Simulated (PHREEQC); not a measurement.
PHREEQC input (ion-association model, phreeqc.dat):

```
SOLUTION 1
  temp 25
  units mol/kgw
  pH 7 charge
  C(4) 0.0083
  K 0.0666
  S(6) 0.023
  P 0.004
END
```

Output (species under 1e-10 mol/kgw left out):

```
Initial solution 1.

-----------------------------Solution composition------------------------------

	Elements           Molality       Moles

	C(4)              8.300e-03   8.300e-03
	K                 6.660e-02   6.660e-02
	P                 4.000e-03   4.000e-03
	S(6)              2.300e-02   2.300e-02

----------------------------Description of solution----------------------------

                                       pH  =  10.018      Charge balance
                                       pe  =   4.000
    Specific Conductance (µS/cm,  25°C)  = 7085
                        Density (g/cm³)  =   1.00161
                               Volume (L)  =   1.00409
                        Activity of water  =   0.998
                 Ionic strength (mol/kgw)  =   9.094e-02
                       Mass of water (kg)  =   1.000e+00
                 Total alkalinity (eq/kg)  =   1.660e-02
                       Total CO2 (mol/kg)  =   8.300e-03
                       Temperature (°C)  =  25.00
                  Electrical balance (eq)  =  -1.735e-16
 Percent error, 100*(Cat-|An|)/(Cat+|An|)  =  -0.00
                               Iterations  =   9
                                  Total H  = 1.110207e+02
                                  Total O  = 5.563925e+01

----------------------------Distribution of species----------------------------

                                               Log       Log       Log    mole V
   Species          Molality    Activity  Molality  Activity     Gamma  cm³/mol

   OH-             1.369e-04   1.053e-04    -3.864    -3.978    -0.114     -3.75
   H+              1.158e-10   9.599e-11    -9.936   -10.018    -0.081      0.00
   H2O             5.551e+01   9.983e-01     1.744    -0.001     0.000     18.07
C(4)          8.300e-03
   HCO3-           4.200e-03   3.334e-03    -2.377    -2.477    -0.100     25.15
   CO3-2           4.100e-03   1.629e-03    -2.387    -2.788    -0.401     -4.21
   CO2             7.059e-07   7.209e-07    -6.151    -6.142     0.009     34.43
K             6.660e-02
   K+              6.316e-02   4.870e-02    -1.200    -1.312    -0.113      9.23
   KSO4-           3.270e-03   2.596e-03    -2.485    -2.586    -0.100     34.36
   KHPO4-          1.742e-04   1.383e-04    -3.759    -3.859    -0.100     38.47
P             4.000e-03
   HPO4-2          3.756e-03   1.456e-03    -2.425    -2.837    -0.411      7.73
   KHPO4-          1.742e-04   1.383e-04    -3.759    -3.859    -0.100     38.47
   PO4-3           6.706e-05   6.840e-06    -4.174    -5.165    -0.991    -21.04
   H2PO4-          2.836e-06   2.252e-06    -5.547    -5.647    -0.100     33.56
S(6)          2.300e-02
   SO4-2           1.973e-02   7.587e-03    -1.705    -2.120    -0.415     15.53
   KSO4-           3.270e-03   2.596e-03    -2.485    -2.586    -0.100     34.36

------------------------------Saturation indices-------------------------------

  Phase               SI** log IAP   log K(298 K,   1 atm)

  CO2(g)           -4.67     -6.14   -1.47  CO2
  H2(g)           -28.08    -31.19   -3.10  H2
  H2O(g)           -1.50     -0.00    1.50  H2O
  O2(g)           -27.12    -30.01   -2.89  O2

**For a gas, SI = log10(fugacity). Fugacity = pressure * phi / 1 atm.
  For ideal gases, phi = 1.
```

No solid was allowed to form. Rows of some solids may be left out of the saturation table. The pe isn't typed and stays at its default of 4, so the indices of metals, sulfur and redox gases mean little.
